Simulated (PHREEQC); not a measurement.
PHREEQC input (ion-association model, phreeqc.dat):

```
SOLUTION 1
  temp 70
  units mmol/kgw
  pH 2.66
  pe 9.5
  Na 2.64
  K 0.858
  Ca 4.34
  Mg 0.698
  Cl 0.596
  S(6) 11.1
  Fe(3) 0.00206
  Zn 0.043
  B 0.0358
END
```

Output (species under 1e-08 mol/kgw left out):

```
Initial solution 1.

-----------------------------Solution composition------------------------------

	Elements           Molality       Moles

	B                 3.580e-05   3.580e-05
	Ca                4.340e-03   4.340e-03
	Cl                5.960e-04   5.960e-04
	Fe(3)             2.060e-06   2.060e-06
	K                 8.580e-04   8.580e-04
	Mg                6.980e-04   6.980e-04
	Na                2.640e-03   2.640e-03
	S(6)              1.110e-02   1.110e-02
	Zn                4.300e-05   4.300e-05

----------------------------Description of solution----------------------------

                                       pH  =   2.660
                                       pe  =   9.500
    Specific Conductance (µS/cm,  70°C)  = 5002
                        Density (g/cm³)  =   0.97893
                               Volume (L)  =   1.02294
                        Activity of water  =   1.000
                 Ionic strength (mol/kgw)  =   2.444e-02
                       Mass of water (kg)  =   1.000e+00
                 Total alkalinity (eq/kg)  =  -5.247e-03
                       Temperature (°C)  =  70.00
                  Electrical balance (eq)  =  -3.887e-03
 Percent error, 100*(Cat-|An|)/(Cat+|An|)  = -13.35
                               Iterations  =   6
                                  Total H  = 1.110178e+02
                                  Total O  = 5.555073e+01

----------------------------Distribution of species----------------------------

                                               Log       Log       Log    mole V
   Species          Molality    Activity  Molality  Activity     Gamma  cm³/mol

   H+              2.507e-03   2.188e-03    -2.601    -2.660    -0.059      0.00
   H2O             5.551e+01   9.996e-01     1.744    -0.000     0.000     18.43
B             3.580e-05
   H3BO3           3.580e-05   3.600e-05    -4.446    -4.444     0.002     41.43
Ca            4.340e-03
   Ca+2            2.981e-03   1.592e-03    -2.526    -2.798    -0.272    -18.06
   CaSO4           1.308e-03   1.315e-03    -2.883    -2.881     0.002      8.53
   CaHSO4+         5.140e-05   4.361e-05    -4.289    -4.360    -0.071     (0)
Cl            5.960e-04
   Cl-             5.959e-04   5.038e-04    -3.225    -3.298    -0.073     17.94
   ZnCl+           1.272e-07   1.078e-07    -6.895    -6.967    -0.072     12.88
Fe(3)         2.060e-06
   FeSO4+          1.097e-06   9.355e-07    -5.960    -6.029    -0.069     (0)
   FeOH+2          5.774e-07   3.056e-07    -6.239    -6.515    -0.276     (0)
   Fe(OH)2+        2.382e-07   2.037e-07    -6.623    -6.691    -0.068     (0)
   Fe(SO4)2-       9.736e-08   8.260e-08    -7.012    -7.083    -0.071     (0)
   Fe+3            3.537e-08   1.037e-08    -7.451    -7.984    -0.533     (0)
   FeHSO4+2        1.376e-08   7.131e-09    -7.861    -8.147    -0.285     (0)
K             8.580e-04
   K+              8.190e-04   6.918e-04    -3.087    -3.160    -0.073      9.99
   KSO4-           3.896e-05   3.331e-05    -4.409    -4.477    -0.068     34.28
Mg            6.980e-04
   MgSO4           3.805e-04   3.827e-04    -3.420    -3.417     0.002      6.87
   Mg+2            3.175e-04   1.721e-04    -3.498    -3.764    -0.266    -23.10
Na            2.640e-03
   Na+             2.583e-03   2.199e-03    -2.588    -2.658    -0.070      0.10
   NaSO4-          5.721e-05   4.892e-05    -4.243    -4.310    -0.068     11.58
S(6)          1.110e-02
   SO4-2           6.561e-03   3.464e-03    -2.183    -2.460    -0.277     16.34
   HSO4-           2.685e-03   2.278e-03    -2.571    -2.642    -0.071     41.55
   CaSO4           1.308e-03   1.315e-03    -2.883    -2.881     0.002      8.53
   MgSO4           3.805e-04   3.827e-04    -3.420    -3.417     0.002      6.87
   NaSO4-          5.721e-05   4.892e-05    -4.243    -4.310    -0.068     11.58
   CaHSO4+         5.140e-05   4.361e-05    -4.289    -4.360    -0.071     (0)
   KSO4-           3.896e-05   3.331e-05    -4.409    -4.477    -0.068     34.28
   ZnSO4           1.547e-05   1.555e-05    -4.811    -4.808     0.002     17.33
   FeSO4+          1.097e-06   9.355e-07    -5.960    -6.029    -0.069     (0)
   Zn(SO4)2-2      6.254e-07   3.241e-07    -6.204    -6.489    -0.285     10.58
   Fe(SO4)2-       9.736e-08   8.260e-08    -7.012    -7.083    -0.071     (0)
   FeHSO4+2        1.376e-08   7.131e-09    -7.861    -8.147    -0.285     (0)
Zn            4.300e-05
   Zn+2            2.678e-05   1.417e-05    -4.572    -4.849    -0.276    -27.53
   ZnSO4           1.547e-05   1.555e-05    -4.811    -4.808     0.002     17.33
   Zn(SO4)2-2      6.254e-07   3.241e-07    -6.204    -6.489    -0.285     10.58
   ZnCl+           1.272e-07   1.078e-07    -6.895    -6.967    -0.072     12.88

------------------------------Saturation indices-------------------------------

  Phase               SI** log IAP   log K(343 K,   1 atm)

  Fe(OH)3(a)       -4.90     -0.00    4.89  Fe(OH)3
  Goethite          2.39     -0.00   -2.39  FeOOH
  Gypsum           -0.56     -5.26   -4.69  CaSO4:2H2O
  H2(g)           -24.50    -27.64   -3.14  H2
  H2O(g)           -0.52     -0.00    0.51  H2O
  Halite           -7.56     -5.96    1.60  NaCl
  Hematite          6.96     -0.01   -6.97  Fe2O3
  Jarosite-K       -3.86    -16.07  -12.22  KFe3(SO4)2(OH)6
  O2(g)           -21.39    -24.48   -3.09  O2
  Sylvite          -7.55     -6.46    1.10  KCl
  Zn(OH)2(e)      -11.03      0.47   11.50  Zn(OH)2

**For a gas, SI = log10(fugacity). Fugacity = pressure * phi / 1 atm.
  For ideal gases, phi = 1.
```

No solid was allowed to form. Examples of supersaturated solids here: Hematite (slow to form), Goethite (slow to form). Others may be too. Away from 25 °C the constants follow the database's enthalpies or fits; those with neither stay at their 25 °C values. Rows of some solids may be left out of the saturation table. Solids whose constants lack an enthalpy keep their 25 °C log K in the table.
